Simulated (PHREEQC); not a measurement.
Part of a PHREEQC output (ion-association model, wateq4f.dat) (species under 1e-09 mol/kgw left out):

```
Initial solution 1.

-----------------------------Solution composition------------------------------

	Elements           Molality       Moles

	Ca                2.300e-04   2.300e-04
	F                 7.100e-03   7.100e-03
	Na                7.100e-03   7.100e-03
	S(6)              2.300e-04   2.300e-04

----------------------------Description of solution----------------------------

                                       pH  =   7.715      Charge balance
                                       pe  =   4.000
                        Activity of water  =   1.000
                 Ionic strength (mol/kgw)  =   7.957e-03
                       Mass of water (kg)  =   1.000e+00
                 Total alkalinity (eq/kg)  =  -7.133e-17
                       Temperature (°C)  =  10.00
                  Electrical balance (eq)  =  -5.012e-14
 Percent error, 100*(Cat-|An|)/(Cat+|An|)  =  -0.00
                               Iterations  =   4
                                  Total H  = 1.110124e+02
                                  Total O  = 5.550714e+01

----------------------------Distribution of species----------------------------

                                               Log       Log       Log    mole V
   Species          Molality    Activity  Molality  Activity     Gamma  cm³/mol

   OH-             1.664e-07   1.516e-07    -6.779    -6.819    -0.040     (0)
   H+              2.092e-08   1.929e-08    -7.679    -7.715    -0.035      0.00
   H2O             5.551e+01   9.998e-01     1.744    -0.000     0.000     18.02
Ca            2.300e-04
   Ca+2            2.194e-04   1.540e-04    -3.659    -3.813    -0.154     (0)
   CaF+            6.529e-06   5.978e-06    -5.185    -5.223    -0.038     (0)
   CaSO4           4.088e-06   4.095e-06    -5.389    -5.388     0.001     (0)
   CaOH+           1.445e-09   1.324e-09    -8.840    -8.878    -0.038     (0)
F             7.100e-03
   F-              7.069e-03   6.443e-03    -2.151    -2.191    -0.040     (0)
   NaF             2.391e-05   2.395e-05    -4.621    -4.621     0.001     (0)
   CaF+            6.529e-06   5.978e-06    -5.185    -5.223    -0.038     (0)
   HF              1.433e-07   1.435e-07    -6.844    -6.843     0.001     (0)
   HF2-            3.366e-09   3.068e-09    -8.473    -8.513    -0.040     (0)
Na            7.100e-03
   Na+             7.071e-03   6.461e-03    -2.151    -2.190    -0.039     (0)
   NaF             2.391e-05   2.395e-05    -4.621    -4.621     0.001     (0)
   NaSO4-          4.945e-06   4.526e-06    -5.306    -5.344    -0.038     (0)
S(6)          2.300e-04
   SO4-2           2.210e-04   1.545e-04    -3.656    -3.811    -0.155     (0)
   NaSO4-          4.945e-06   4.526e-06    -5.306    -5.344    -0.038     (0)
   CaSO4           4.088e-06   4.095e-06    -5.389    -5.388     0.001     (0)

------------------------------Saturation indices-------------------------------

  Phase               SI** log IAP   log K(283 K,   1 atm)

  Fluorite          2.60     -8.19  -10.80  CaF2
  Gypsum           -3.03     -7.62   -4.59  CaSO4:2H2O
  H2(g)           -23.43    -26.51   -3.08  H2
  H2O(g)           -1.92     -0.00    1.92  H2O
  Mirabilite       -6.34     -8.19   -1.85  Na2SO4:10H2O
  O2(g)           -41.69    -44.46   -2.77  O2
  Portlandite     -12.39     11.62   24.00  Ca(OH)2
  Thenardite       -8.03     -8.19   -0.16  Na2SO4

**For a gas, SI = log10(fugacity). Fugacity = pressure * phi / 1 atm.
  For ideal gases, phi = 1.
```

What share of the S does its main species hold, and what mean charge does dissolved S carry?

SO4-2 holds 96 % of the S; over all its species the charge per S is -1.94.

No solid was allowed to form. Examples of supersaturated solids here: Fluorite. Others may be too. Away from 25 °C the constants follow the database's enthalpies or fits; those with neither stay at their 25 °C values. Rows of some solids may be left out of the saturation table. The pe isn't typed and stays at its default of 4, so the indices of metals, sulfur and redox gases mean little. Solids whose constants lack an enthalpy keep their 25 °C log K in the table.
